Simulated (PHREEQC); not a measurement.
PHREEQC input (ion-association model, phreeqc.dat):

```
SOLUTION 1
  temp 20
  units mol/kgw
  pH 7 charge
  N(5) 0.064
  Cd 0.032
END
```

Output (species under 1e-10 mol/kgw left out):

```
Initial solution 1.

-----------------------------Solution composition------------------------------

	Elements           Molality       Moles

	Cd                3.200e-02   3.200e-02
	N(5)              6.400e-02   6.400e-02

----------------------------Description of solution----------------------------

                                       pH  =   6.004      Charge balance
                                       pe  =   4.000
    Specific Conductance (µS/cm,  20°C)  = 5322
                        Density (g/cm³)  =   1.00445
                               Volume (L)  =   1.00310
                        Activity of water  =   0.998
                 Ionic strength (mol/kgw)  =   9.196e-02
                       Mass of water (kg)  =   1.000e+00
                 Total alkalinity (eq/kg)  =   6.600e-20
                       Temperature (°C)  =  20.00
                  Electrical balance (eq)  =   1.418e-16
 Percent error, 100*(Cat-|An|)/(Cat+|An|)  =   0.00
                               Iterations  =   5
                                  Total H  = 1.110124e+02
                                  Total O  = 5.569822e+01

----------------------------Distribution of species----------------------------

                                               Log       Log       Log    mole V
   Species          Molality    Activity  Molality  Activity     Gamma  cm³/mol

   H+              1.194e-06   9.905e-07    -5.923    -6.004    -0.081      0.00
   OH-             8.967e-09   6.900e-09    -8.047    -8.161    -0.114     -3.99
   H2O             5.551e+01   9.984e-01     1.744    -0.001     0.000     18.05
Cd            3.200e-02
   Cd+2            2.998e-02   1.153e-02    -1.523    -1.938    -0.415    -18.39
   CdNO3+          2.017e-03   1.589e-03    -2.695    -2.799    -0.104     17.91
   CdOH+           8.420e-07   6.631e-07    -6.075    -6.178    -0.104     (0)
   Cd2OH+3         3.424e-07   3.990e-08    -6.465    -7.399    -0.934     (0)
N(5)          6.400e-02
   NO3-            6.198e-02   4.722e-02    -1.208    -1.326    -0.118     29.23
   CdNO3+          2.017e-03   1.589e-03    -2.695    -2.799    -0.104     17.91

------------------------------Saturation indices-------------------------------

  Phase               SI** log IAP   log K(293 K,   1 atm)

  Cd(OH)2          -3.58     10.07   13.65  Cd(OH)2
  H2(g)           -20.05    -23.14   -3.09  H2
  H2O(g)           -1.63     -0.00    1.63  H2O
  O2(g)           -44.90    -47.75   -2.85  O2

**For a gas, SI = log10(fugacity). Fugacity = pressure * phi / 1 atm.
  For ideal gases, phi = 1.
```

No solid was allowed to form. Rows of some solids may be left out of the saturation table. The pe isn't typed and stays at its default of 4, so the indices of metals, sulfur and redox gases mean little.
